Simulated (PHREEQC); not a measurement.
Acid mine or pickling water

Model water analysis in mg/L, 36 °C, pH 2.08, pe 11.6:

| constituent | mg/L |
|---|---|
| Na | 48.5 |
| K | 46.4 |
| Ca | 152 |
| Mg | 12.3 |
| Cl | 127 |
| S(6) as SO4 | 3660 |
| Cu(2) | 0.481 |
| Fe(3) | 7.39 |
| Mn(2) | 3.11 |
| Cd | 14 |
| Al | 0.101 |

Valence states are taken as typed.

The numbers come from PHREEQC with the ion-association model, phreeqc.dat.

Question: Give the saturation index SI = log(IAP/K) of Jarosite-K (KFe3(SO4)2(OH)6), Gypsum (CaSO4:2H2O), Hematite (Fe2O3), Goethite (FeOOH), before anything precipitates. Which could form?

Answer: Jarosite-K -3.24; Gypsum -0.48; Hematite +4.85; Goethite +1.40. Supersaturated: Hematite, Goethite. (pH 2.08.)

Away from 25 °C the constants follow the database's enthalpies or fits; those with neither stay at their 25 °C values.
